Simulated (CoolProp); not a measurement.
A single-stage vapour-compression cycle with the fluid: evaporating at 245.15 K (dew point), condensing at 314.15 K (bubble point), superheat 8 K, subcooling 2 K, compressor efficiency 0.75, no pressure losses. The same conditions are run with several fluids, on thermodynamics alone (safety and materials aside).

The numbers come from the reference Helmholtz-energy equation of state of each fluid (propane: Lemmon 2009; R21: Platzer 1990; R22: Kamei 1995; 1-butene: Lemmon 2005; isobutene: Lemmon 2005; c-C4F8 (RC318): Platzer 1990) in CoolProp. The equations of Platzer and Polt are older, rougher fits.

```
fluid           cooling COP  pressure ratio  discharge temperature (K)  refrigerating effect (kJ/kg)  volumetric capacity (kJ/m³)
--------------  -----------  --------------  -------------------------  ----------------------------  ---------------------------
propane                1.87            7.72                      347.9                           251                         1000
R21                    2.13            16.2                      404.1                           194                          180
R22                    1.94            8.82                      382.6                           150                         1160
1-butene               2.03            11.8                      348.3                           274                          297
isobutene              2.02            11.7                      344.5                           269                          300
c-C4F8 (RC318)         1.59            13.7                      314.1                          58.4                          208
```

The compression ends wet for: c-C4F8 (RC318).
